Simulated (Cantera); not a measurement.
**Adiabatic ignition**

An adiabatic, constant-pressure homogeneous reactor starts with C2H4 : O2 : N2 = 1 : 9.09 : 41.8 (molar parts), at 1300 K and 5.00 bar.

Cantera simulation using GRI-Mech 3.0 (53 species, 325 reactions); the numbers are that mechanism's predictions, not measurements. GRI-Mech 3.0 was tuned for natural gas; its chemistry of ethylene as a main component is partial and can be far from experiment.

```json
[
 {"t (s)": "2.00e-6", "T (K)": "1300", "x C2H4": "0.0193", "x O2": "0.175", "x HO2": "3.96e-11", "x OH": "6.71e-12", "x NO": "<1e-12"},
 {"t (s)": "8.29e-6", "T (K)": "1300", "x C2H4": "0.0193", "x O2": "0.175", "x HO2": "8.34e-10", "x OH": "5.09e-11", "x NO": "<1e-12"},
 {"t (s)": "3.44e-5", "T (K)": "1300", "x C2H4": "0.0193", "x O2": "0.175", "x HO2": "1.86e-7", "x OH": "7.34e-9", "x NO": "<1e-12"},
 {"t (s)": "0.000143", "T (K)": "1943", "x C2H4": "<1e-12", "x O2": "0.117", "x HO2": "1.09e-5", "x OH": "0.00263", "x NO": "7.92e-6"},
 {"t (s)": "0.000591", "T (K)": "1989", "x C2H4": "<1e-12", "x O2": "0.117", "x HO2": "1.65e-6", "x OH": "0.000723", "x NO": "1.37e-5"},
 {"t (s)": "0.00245", "T (K)": "1990", "x C2H4": "<1e-12", "x O2": "0.117", "x HO2": "1.62e-6", "x OH": "0.000696", "x NO": "1.94e-5"},
 {"t (s)": "0.0102", "T (K)": "1990", "x C2H4": "<1e-12", "x O2": "0.117", "x HO2": "1.62e-6", "x OH": "0.000696", "x NO": "4.30e-5"},
 {"t (s)": "0.0421", "T (K)": "1989", "x C2H4": "<1e-12", "x O2": "0.117", "x HO2": "1.62e-6", "x OH": "0.000695", "x NO": "0.000140"},
 {"t (s)": "0.175", "T (K)": "1988", "x C2H4": "<1e-12", "x O2": "0.117", "x HO2": "1.61e-6", "x OH": "0.000692", "x NO": "0.000533"},
 {"t (s)": "0.724", "T (K)": "1985", "x C2H4": "<1e-12", "x O2": "0.116", "x HO2": "1.58e-6", "x OH": "0.000680", "x NO": "0.00195"},
 {"t (s)": "3.00", "T (K)": "1979", "x C2H4": "<1e-12", "x O2": "0.115", "x HO2": "1.53e-6", "x OH": "0.000656", "x NO": "0.00469"}
]
```
x: mole fraction; the columns are a selection and need not sum to one.

```
Quantity                                                            Result
---------------------------------  ---------------------------------------
time of steepest temperature rise                                  85.7 µs
temperature at 3.00 s                                               1979 K
equilibrium temperature                                             1977 K
x(C2H4) at 3.00 s                    <1e-12 (gas-phase equilibrium <1e-12)
x(O2) at 3.00 s                        0.115 (gas-phase equilibrium 0.114)
x(HO2) at 3.00 s                   1.53e-6 (gas-phase equilibrium 1.51e-6)
```
